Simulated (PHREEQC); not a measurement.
PHREEQC input (ion-association model, wateq4f.dat):

```
SOLUTION 1
  temp 25
  units mol/kgw
  pH 7 charge
  Cs 0.044
  C(4) 0.074032
  Na 0.148
END
```

Output:

```
Initial solution 1.

-----------------------------Solution composition------------------------------

	Elements           Molality       Moles

	C(4)              7.403e-02   7.403e-02
	Cs                4.400e-02   4.400e-02
	Na                1.480e-01   1.480e-01

----------------------------Description of solution----------------------------

                                       pH  =  12.493      Charge balance
                                       pe  =   4.000
                        Activity of water  =   0.995
                 Ionic strength (mol/kgw)  =   2.064e-01
                       Mass of water (kg)  =   1.000e+00
                 Total alkalinity (eq/kg)  =   1.920e-01
                       Total CO2 (mol/kg)  =   7.403e-02
                       Temperature (°C)  =  25.00
                  Electrical balance (eq)  =  -6.028e-11
 Percent error, 100*(Cat-|An|)/(Cat+|An|)  =  -0.00
                               Iterations  =   9
                                  Total H  = 1.110566e+02
                                  Total O  = 5.577238e+01

----------------------------Distribution of species----------------------------

                                               Log       Log       Log    mole V
   Species          Molality    Activity  Molality  Activity     Gamma  cm³/mol

   OH-             4.406e-02   3.104e-02    -1.356    -1.508    -0.152     (0)
   H+              4.031e-13   3.210e-13   -12.395   -12.493    -0.099      0.00
   H2O             5.551e+01   9.952e-01     1.744    -0.002     0.000     18.07
C(4)          7.403e-02
   CO3-2           4.416e-02   1.355e-02    -1.355    -1.868    -0.513     (0)
   NaCO3-          2.974e-02   2.213e-02    -1.527    -1.655    -0.128     (0)
   HCO3-           1.246e-04   9.272e-05    -3.905    -4.033    -0.128     (0)
   NaHCO3          4.363e-06   4.575e-06    -5.360    -5.340     0.021     (0)
   CO2             6.412e-11   6.724e-11   -10.193   -10.172     0.021     (0)
Cs            4.400e-02
   Cs+             4.400e-02   3.279e-02    -1.357    -1.484    -0.128     (0)
H(0)          1.391e-36
   H2              6.956e-37   7.295e-37   -36.158   -36.137     0.021     (0)
Na            1.480e-01
   Na+             1.183e-01   8.774e-02    -0.927    -1.057    -0.130     (0)
   NaCO3-          2.974e-02   2.213e-02    -1.527    -1.655    -0.128     (0)
   NaHCO3          4.363e-06   4.575e-06    -5.360    -5.340     0.021     (0)
O(0)          1.480e-20
   O2              7.399e-21   7.759e-21   -20.131   -20.110     0.021     (0)

------------------------------Saturation indices-------------------------------

  Phase               SI** log IAP   log K(298 K,   1 atm)

  CO2(g)           -8.70    -10.17   -1.47  CO2
  H2(g)           -32.99    -36.14   -3.15  H2
  H2O(g)           -1.51     -0.00    1.51  H2O
  Nahcolite        -4.54     -5.09   -0.55  NaHCO3
  Natron           -2.69     -4.00   -1.31  Na2CO3:10H2O
  O2(g)           -17.22    -20.11   -2.89  O2
  Thermonatrite    -4.11     -3.98    0.12  Na2CO3:H2O
  Trona            -8.28     -9.08   -0.80  NaHCO3:Na2CO3:2H2O

**For a gas, SI = log10(fugacity). Fugacity = pressure * phi / 1 atm.
  For ideal gases, phi = 1.
```

No solid was allowed to form. Rows of some solids may be left out of the saturation table. The pe isn't typed and stays at its default of 4, so the indices of metals, sulfur and redox gases mean little.
